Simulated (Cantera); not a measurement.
Input (Python, Cantera):

```python
import numpy as np
import cantera as ct

gas = ct.Solution("gri30.yaml")


def delay(T, t_max=10):
    gas.TPX = T, 500000, {'CH4': 1, 'H2': 0.063, 'O2': 3.98, 'N2': 15}
    reactor = ct.IdealGasConstPressureReactor(gas, clone=False)
    net = ct.ReactorNet([reactor])
    net.rtol, net.atol = 1e-8, 1e-16
    while net.time < t_max:
        t_old, T_old = net.time, reactor.T
        net.step()
        if reactor.T > T + 400:  # ignition: a rise of 400 K
            return t_old + (T + 400 - T_old) / (reactor.T - T_old) * (net.time - t_old)
    return np.nan


taus = []
for T in [1123, 1198, 1273, 1348, 1423]:
    taus.append(delay(T))
    print(f"T0 = {T:6g} K   tau = {taus[-1]:.4e} s")

# d ln(tau) / d ln(k), from doubling and halving each rate constant
T, sens = 1123, []
for i in range(gas.n_reactions):
    gas.set_multiplier(2.0, i)
    up = delay(T)
    gas.set_multiplier(0.5, i)
    down = delay(T)
    gas.set_multiplier(1.0, i)
    sens.append((np.log(up / down) / np.log(4.0), gas.reaction(i).equation))
sens.sort(key=lambda x: -abs(x[0]))
print(f"sensitivities at {T} K")
for s, eq in sens[:10]:
    print(f"{s:8.3f}  {eq}")
```

Output:

```
T0 =   1123 K   tau = 8.6468e-03 s
T0 =   1198 K   tau = 3.8027e-03 s
T0 =   1273 K   tau = 1.7284e-03 s
T0 =   1348 K   tau = 8.0799e-04 s
T0 =   1423 K   tau = 3.9315e-04 s
sensitivities at 1123 K
  -0.689  CH3 + HO2 <=> CH3O + OH
   0.689  2 CH3 (+M) <=> C2H6 (+M)
  -0.421  H + O2 <=> O + OH
   0.336  CH4 + OH <=> CH3 + H2O
   0.201  2 HO2 <=> H2O2 + O2
  -0.183  CH3 + O2 <=> CH3O + O
  -0.179  H2 + OH <=> H + H2O
  -0.166  CH2O + OH <=> H2O + HCO
  -0.160  CH3 + O2 <=> CH2O + OH
  -0.155  CH2O + O2 <=> HCO + HO2
```

Cantera simulation using GRI-Mech 3.0 (53 species, 325 reactions); the numbers are that mechanism's predictions, not measurements.
